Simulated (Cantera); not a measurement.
Cantera with NASA thermochemical tables; ideal gases at 1 bar, condensed phases pure. Values are per mole of reaction as written; species without (g) are pure solids or liquids, kept so even where they would boil at 1 bar.

H2O2(g) + Sr → Sr(OH)2

```tsv
T (K)	ΔH° (kJ)	ΔS° (J/K)	ΔG° (kJ)	log10 K	condensed phases
675	…	…	…	…	Sr(s), Sr(OH)2(s)
825	-796.4	-140.2	-680.7	43.10	Sr(s), Sr(OH)2(l)
975	-786.3	-129.0	-660.5	35.39	Sr(s), Sr(OH)2(l)
1125	-785.3	-128.1	-641.2	29.77	Sr(l), Sr(OH)2(l)
1275	-777.0	-121.1	-622.5	25.50	Sr(l), Sr(OH)2(l)
1425	-769.0	-115.2	-604.8	22.17	Sr(l), Sr(OH)2(l)
1575	…	…	…	…	Sr(l), Sr(OH)2(l)
1725	…	…	…	…	Sr(l), Sr(OH)2(l)
1875	-746.6	-101.5	-556.2	15.50	Sr(l), Sr(OH)2(l)
2025	-739.5	-97.9	-541.3	13.96	Sr(l), Sr(OH)2(l)
2175	-732.6	-94.6	-526.9	12.65	Sr(l), Sr(OH)2(l)
```

### Question
Some entries are withheld; supply them.

### Answer

- 675, ΔH° (kJ): -824.3
- 675, ΔS° (J/K): -176.3
- 675, ΔG° (kJ): -705.3
- 675, log10 K: 54.58
- 1575, ΔH° (kJ): -761.3
- 1575, ΔS° (J/K): -110.1
- 1575, ΔG° (kJ): -587.9
- 1575, log10 K: 19.50
- 1725, ΔH° (kJ): -753.8
- 1725, ΔS° (J/K): -105.6
- 1725, ΔG° (kJ): -571.8
- 1725, log10 K: 17.31
